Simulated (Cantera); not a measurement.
Feed: 1 mol Ti(OiPr)4, 1.3 mol H2O, 4.5 mol N2, equilibrated at 2100 K and 6100 Pa.

Equilibrium computed with Cantera from the NASA thermochemical tables; the gas is ideal and each condensed phase is pure. Candidate condensed phases: C, C6H6, C7H8, C8H18, H2O, Ti, TiC, TiN, TiO, TiO2, Ti2O3, Ti3O5, Ti4O7; 139 gas species. The feed counts by its element totals alone. TiC: taken at fixed stoichiometry. Rates play no part.

Base state: H2 0.597, CO 0.210, N2 0.175, H 0.00975, HCN 0.00693, C2H2 (acetylene) 0.000863, HNC 0.000468 (mole fractions); condensed: C(graphite) + TiC(s).

### Question
What changes in the equilibrium state with this change: temperature from 2100 K to 1350 K?

### Answer
```json
[
 {"species": "H2", "before": "0.597", "after": "0.622"},
 {"species": "CO", "before": "0.210", "after": "0.215"},
 {"species": "N2", "before": "0.175", "after": "0.163"},
 {"species": "H", "before": "0.00975", "after": "7.61e-6"},
 {"species": "C2H2 (acetylene)", "before": "0.000863", "after": "7.70e-7"},
 {"species": "HNC", "before": "0.000468", "after": "1.02e-6"},
 {"species": "H2O", "before": "6.15e-7", "after": "4.68e-5"},
 {"species": "HCN", "before": "0.00693", "after": "0.000104"},
 {"species": "C(graphite), mol", "before": "5.47", "after": "6.70"},
 {"species": "TiC(s), mol", "before": "1.000", "after": "0"},
 {"species": "TiN(s), mol", "before": "0", "after": "1.00"}
]
```
TiN: taken at fixed stoichiometry.
